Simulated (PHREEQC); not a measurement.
## Metal-bearing waste water: an equilibrium model

A solution holds 0.0021 mol CuSO4, 0.015 mol MgSO4 and 0.00014 mol NaCl per kg of water, at 25 °C. Closed to the air; pH follows from the charge balance.

Computed with PHREEQC (ion-association model, wateq4f.dat).

Problem. Give the saturation index SI = log(IAP/K) of Atacamite (Cu2(OH)3Cl), Brochantite (Cu4(OH)6SO4), Antlerite (Cu3(OH)4SO4), Epsomite (MgSO4:7H2O), Chalcanthite (CuSO4:5H2O), Tenorite (CuO), before anything precipitates. Which could form?

Solution. Atacamite -1.54; Brochantite +1.85; Antlerite +1.35; Epsomite -2.48; Chalcanthite -2.81; Tenorite -0.07. Supersaturated: Brochantite, Antlerite. (pH 5.36.)
